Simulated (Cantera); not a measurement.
Input: 1 mol Al, 5.6 mol NH3, 0.68 mol CO, equilibrated at 1177 °C and 0.825 Torr.

These are equilibrium values from Cantera (NASA tables, ideal gas, pure condensed phases), not measurements of a reactor. Candidate condensed phases: Al, AlN, Al2O3, C, C6H6, C7H8, C8H18, H2O; 148 gas species. Mutual solubility and eutectic melting of coexisting phases are not modelled. Rates play no part.

Base state: H2 0.738, N2 0.202, CO 0.0597, H 0.000245, HCN 4.03e-5 (mole fractions); condensed: AlN(s) + Al2O3(s).

What changes in the equilibrium state with this change: pressure from 0.825 Torr to 31.5 Torr?


```json
[
 {"species": "H2", "before": "0.738", "after": "0.749"},
 {"species": "N2", "before": "0.202", "after": "0.213"},
 {"species": "CO", "before": "0.0597", "after": "0.0376"},
 {"species": "CH4", "before": "2.82e-7", "after": "7.78e-5"},
 {"species": "HCN", "before": "4.03e-5", "after": "0.000293"},
 {"species": "AlN(s), mol", "before": "1.000", "after": "0.828"},
 {"species": "Al2O3(s), mol", "before": "0.000153", "after": "0.0861"},
 {"species": "C(graphite), mol", "before": "0", "after": "0.254"}
]
```
